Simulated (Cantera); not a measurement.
A perfectly stirred reactor is fed with 58.8 % CH₄, 41.2 % H₂O, at 0.474 atm; it is held at 1623 K, and followed from long to short residence time.

Detailed kinetics in Cantera: GRI-Mech 3.0 (53 species, 325 reactions). GRI-Mech 3.0 stops at C3 and has no aromatics, soot or wall deposition, so with more carbon than oxygen in the feed, carbon stays in small species such as C2H2 where larger ones or solid carbon would form.

One state of this run: x CH₄ = 0.577; x H₂O = 0.410; x H₂O₂ = <1e-12; x C₂H₄ = 0.00222; x HO₂ = <1e-12; x CH₂ = 9.59e-8; x CH₂O = 5.94e-6. x: mole fraction; the columns are a selection and need not sum to one.

Task: Which value of τ (s) does it belong to?
(A) 0.054
(B) 26
(C) 3.3
(D) 0.00087

Result: D, 0.00087
